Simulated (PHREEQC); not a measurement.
Consider water at 25 °C with 0.016 mol/kgw NaH2PO4, 0.014 mol/kgw HNO3 and 0.01 mol/kgw ZnSO4. Closed to the air; pH follows from the charge balance.

The numbers come from PHREEQC with the ion-association model, wateq4f.dat.

Q: Give the saturation index SI = log(IAP/K) of Goslarite (ZnSO4:7H2O), Mirabilite (Na2SO4:10H2O), before anything precipitates. Which could form?

A: Goslarite -3.06; Mirabilite -5.24. All of them are undersaturated. (pH 2.28.)

H3PO4, which wateq4f.dat lacks, is added to it with the constant of phreeqc.dat. The database has no phosphate complexes of Zn.
